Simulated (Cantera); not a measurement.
Predominance diagram of Ti at 825 K against the partial pressures of O₂ and CO (log10, bar). Source: NASA polynomial tables (part measured, part estimated), evaluated in Cantera. Candidates: Ti(α), TiC(s), TiO(s), TiO₂(rutile), Ti₂O₃(s), Ti₃O₅(s), Ti₄O₇(s). Only these pure phases compete in this equilibrium. TiC, TiO: taken at fixed stoichiometry. Not in the tables: Magnéli phases beyond Ti₄O₇, TiC-TiO solid solutions.

```
log p(CO) \ log p(O₂)
        columns: -49, -46.7, -44.5, -42.2, -39.9, -37.6, -35.4, -33.1, -30.8, -28.5, -26.3, -24, -21.7, -19.5, -17.2, -14.9, -12.6, -10.4, -8.1, -5.8, -3.5, -1.3, 1
      0  A A A A A A A A A A A A A A A A A A A A A A A
   -2.8  A A A A A A A A A B B B B B A A A A A A A A A
   -5.6  A A A A A A A B B B B B B B B B A A A A A A A
   -8.3  A A A A C D B B B B B B B B B B B B B A A A A
  -11.1  A A C C E D B B B B B B B B B B B B B B B A A
  -13.9  C C C E E D B B B B B B B B B B B B B B B B B
  -16.7  C C E E E D B B B B B B B B B B B B B B B B B
  -19.4  F F E E E D B B B B B B B B B B B B B B B B B
  -22.2  F F E E E D B B B B B B B B B B B B B B B B B
    -25  F F E E E D B B B B B B B B B B B B B B B B B
```

A: out of reach (another gas would pass 10 bar, or a non-metal would condense); B: TiO₂(rutile); C: TiC(s); D: Ti₄O₇(s); E: Ti₂O₃(s); F: TiO(s).
